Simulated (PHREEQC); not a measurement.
Predominance of Fe at 40 °C: total Fe 1e-05 mol/kgw, C(4) 0.0028, in an inert sodium salt; pH is set by adding NaOH or an inert acid, and the ionic strength runs from 0.11 to 0.98 mol/kgw over the map. No CO2 enters from the air. The second axis is log10 of total S(6) in mol/kgw; Fe is present as Fe(3), under 0.21 atm of O2. Solids allowed: Goethite, Jarosite-Na. Others were left out.  Each point names the form that holds most of the Fe.

Equilibrium calculation in PHREEQC: ion-association model, wateq4f.dat.

```
log total S(6) | pH from 1 to 13 in steps of 1
  -0.9 | C  C  A  A  A  A  A  A  A  A  A  A  A
 -1.32 | C  C  A  A  A  A  A  A  A  A  A  A  A
 -1.73 | C  A  A  A  A  A  A  A  A  A  A  A  A
 -2.15 | B  A  A  A  A  A  A  A  A  A  A  A  A
 -2.57 | B  A  A  A  A  A  A  A  A  A  A  A  A
 -2.98 | B  A  A  A  A  A  A  A  A  A  A  A  A
  -3.4 | B  A  A  A  A  A  A  A  A  A  A  A  A
 -3.82 | B  A  A  A  A  A  A  A  A  A  A  A  A
 -4.23 | B  A  A  A  A  A  A  A  A  A  A  A  A
 -4.65 | B  A  A  A  A  A  A  A  A  A  A  A  A
 -5.07 | B  A  A  A  A  A  A  A  A  A  A  A  A
 -5.48 | B  A  A  A  A  A  A  A  A  A  A  A  A
  -5.9 | B  A  A  A  A  A  A  A  A  A  A  A  A
```

Key: A = Goethite (solid), B = Fe+3, C = FeSO4+.

Phases and species missing from the database can't appear, and slow reactions may keep a real system off this map. Away from 25 °C the constants follow the database's enthalpies or fits; those with neither stay at their 25 °C values.
